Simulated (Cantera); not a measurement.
Cantera run:

```python
import numpy as np
import cantera as ct

gas_names = """
    C CF CF2 CF3 CF4 CH CHF3 CH2 CH2F2 CH3 CH3F CH4 C2 C2F2 C2F4 C2H C2HF C2H2,acetylene C2H2,vinylidene
    C2H3,vinyl C2H4 C2H5 C2H6 C3 C3H3,propargyl C3H4,allene C3H4,propyne C3H4,cyclo- C3H5,allyl
    C3H6,propylene C3H6,cyclo- C3H7,n-propyl C3H7,i-propyl C3H8 C4 C4H2 C4H4,1,3-cyclo- C4H6,butadiene
    C4H6,2-butyne C4H6,cyclo- C4H8,1-butene C4H8,cis2-buten C4H8,tr2-butene C4H8,isobutene C4H8,cyclo-
    C4H9,n-butyl C4H9,i-butyl C4H9,s-butyl C4H9,t-butyl C4H10,isobutane C4H10,n-butane C5 C5H6,1,3cyclo-
    C5H8,cyclo- C5H10,1-pentene C5H10,cyclo- C5H11,pentyl C5H11,t-pentyl C5H12,n-pentane C5H12,i-pentane
    CH3C(CH3)2CH3 C6H2 C6H5,phenyl C6H6 C6H10,cyclo- C6H12,1-hexene C6H12,cyclo- C6H13,n-hexyl
    C7H7,benzyl C7H8 C7H14,1-heptene C7H15,n-heptyl C7H16,n-heptane C8H8,styrene C8H10,ethylbenz
    C8H16,1-octene C8H17,n-octyl C8H18,isooctane C8H18,n-octane C9H19,n-nonyl C10H8,naphthale
    C10H21,n-decyl C12H9,o-bipheny C12H10,bipheny F F2 H HF H2 H2F2 H3F3 H4F4 H5F5 H6F6 H7F7
""".split()
cond_names = """
    C(gr) C6H6(L) C7H8(L) C8H18(L),n-octa
""".split()


def load(file, names, dense=False):
    # The tables refer to 1 bar. Condensed volumes are neglected.
    table = {s.name: s for s in ct.Species.list_from_file(file)}
    out = []
    for n in names:
        d = dict(table[n].input_data)
        d["thermo"] = dict(d["thermo"], **{"reference-pressure": 1e5})
        if dense:
            d["equation-of-state"] = {"model": "constant-volume", "density": "1e6 g/cm^3"}
        out.append(ct.Species.from_dict(d))
    return out


gas = ct.Solution(thermo="ideal-gas", species=load("nasa_gas.yaml", gas_names))
cond = {s.name: ct.Solution(thermo="fixed-stoichiometry", species=[s], name=s.name)
        for s in load("nasa_condensed.yaml", cond_names, dense=True)}
atoms = {
    'CF4': {'C': 1, 'F': 4},
    'H2': {'H': 2},
}
top_T = {'C(gr)': 4500}  # K; cautious upper limits of use, not melting points


def equilibrate(T, P, feed):
    n = {}
    for name, mol in feed.items():
        for a, k in atoms[name].items():
            n[a] = n.get(a, 0.0) + k * mol
    gas.TPX = T, P, n
    mass = sum(n.values()) * gas.mean_molecular_weight
    gas.equilibrate("TP")
    valid = [c for c in cond.values() if c.min_temp <= T <= top_T.get(c.name, c.max_temp)]
    mix = ct.Mixture([(gas, mass / gas.mean_molecular_weight)] + [(c, 0.0) for c in valid])
    mix.T, mix.P = T, P
    mix.equilibrate("TP", solver="vcs", rtol=1e-11, max_steps=5000)
    return mix


results = []
T = 973  # K
P = 10000  # Pa
for m in [0.53, 0.75, 1.1, 1.5, 2.1, 3, 4.3, 6.1]:
    feed = {'CF4': 1, 'H2': m}  # mol
    mix = equilibrate(T, P, feed)
    results.append((T, P, feed, dict(zip(mix.species_names, mix.species_moles))))

top = {s: max(r[3][s] / sum(r[3][g] for g in gas_names) for r in results) for s in gas_names}
cols = sorted((s for s in top if top[s] > 0.001), key=lambda s: -top[s])[:8]
seen = [c for c in cond_names if any(r[3].get(c, 0) > 1e-12 for r in results)]
print("log10 of partial pressures in bar; condensed amounts in mol")
print(f"{'n(H2)':>10s}" + "".join(f"{s[:9]:>10s}" for s in cols + seen))
for T, P, feed, n in results:
    ng = sum(n[g] for g in gas_names)
    print(f"{feed['H2']:10.4g}" + "".join(f"{np.log10(max(n[s] / ng * P / 1e5, 1e-99)):10.3f}" for s in cols)
          + "".join(f"{n.get(c, 0):10.4g}" for c in seen))
```

Output:

```
log10 of partial pressures in bar; condensed amounts in mol
     n(H2)        HF        H2       CF4       CH4     C(gr)
      0.53    -1.229   -10.567    -1.388   -22.026     0.265
      0.75    -1.151   -10.340    -1.531   -21.572     0.375
       1.1    -1.081   -10.080    -1.770   -21.052      0.55
       1.5    -1.035    -9.816    -2.114   -20.523      0.75
       2.1    -1.011    -2.613   -16.424    -6.117         1
         3    -1.097    -1.701   -18.592    -4.293    0.9975
       4.3    -1.197    -1.441   -19.512    -3.773    0.9894
       6.1    -1.305    -1.300   -20.228    -3.491    0.9739
```

Equilibrium computed with Cantera from the NASA thermochemical tables; the gas is ideal and each condensed phase is pure. Gases not in the tables: C2F6 and larger saturated fluorocarbons.
